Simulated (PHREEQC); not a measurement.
Part of a PHREEQC output (ion-association model, phreeqc.dat) (species under 1e-09 mol/kgw left out):

```
Initial solution 1.

-----------------------------Solution composition------------------------------

	Elements           Molality       Moles

	Mn(2)             6.300e-03   6.300e-03
	N(5)              1.260e-02   1.260e-02
	S(6)              2.300e-03   2.300e-03

----------------------------Description of solution----------------------------

                                       pH  =   2.422      Charge balance
                                       pe  =   4.000
    Specific Conductance (µS/cm,  20°C)  = 2549
                        Density (g/cm³)  =   0.99925
                               Volume (L)  =   1.00210
                        Activity of water  =   1.000
                 Ionic strength (mol/kgw)  =   2.329e-02
                       Mass of water (kg)  =   1.000e+00
                 Total alkalinity (eq/kg)  =  -4.600e-03
                       Temperature (°C)  =  20.00
                  Electrical balance (eq)  =   5.772e-11
 Percent error, 100*(Cat-|An|)/(Cat+|An|)  =   0.00
                               Iterations  =   8
                                  Total H  = 1.110170e+02
                                  Total O  = 5.555322e+01

----------------------------Distribution of species----------------------------

                                               Log       Log       Log    mole V
   Species          Molality    Activity  Molality  Activity     Gamma  cm³/mol

   H+              4.274e-03   3.781e-03    -2.369    -2.422    -0.053      0.00
   H2O             5.551e+01   9.996e-01     1.744    -0.000     0.000     18.05
Mn(2)         6.300e-03
   Mn+2            5.836e-03   3.378e-03    -2.234    -2.471    -0.237    -19.40
   MnSO4           4.628e-04   4.653e-04    -3.335    -3.332     0.002     24.92
   Mn(NO3)2        1.576e-06   1.584e-06    -5.802    -5.800     0.002     42.45
N(5)          1.260e-02
   NO3-            1.260e-02   1.079e-02    -1.900    -1.967    -0.067     29.09
   Mn(NO3)2        1.576e-06   1.584e-06    -5.802    -5.800     0.002     42.45
S(6)          2.300e-03
   SO4-2           1.511e-03   8.537e-04    -2.821    -3.069    -0.248     14.23
   MnSO4           4.628e-04   4.653e-04    -3.335    -3.332     0.002     24.92
   HSO4-           3.263e-04   2.820e-04    -3.486    -3.550    -0.063     40.02

------------------------------Saturation indices-------------------------------

  Phase               SI** log IAP   log K(293 K,   1 atm)

  H2(g)           -12.88    -15.97   -3.09  H2
  H2O(g)           -1.63     -0.00    1.63  H2O
  Hausmannite     -42.32     19.96   62.29  Mn3O4
  Manganite       -16.54      8.80   25.34  MnOOH
  O2(g)           -59.22    -62.08   -2.85  O2
  Pyrochroite     -12.83      2.37   15.20  Mn(OH)2
  Pyrolusite      -26.98     15.22   42.19  MnO2:H2O

**For a gas, SI = log10(fugacity). Fugacity = pressure * phi / 1 atm.
  For ideal gases, phi = 1.
```

What share of the S does its main species hold, and what mean charge does dissolved S carry?

SO4-2 holds 66 % of the S; over all its species the charge per S is -1.46.

This is a speciation only: nothing precipitates in the calculation. Rows of some solids may be left out of the saturation table. The pe isn't typed and stays at its default of 4, so the indices of metals, sulfur and redox gases mean little.
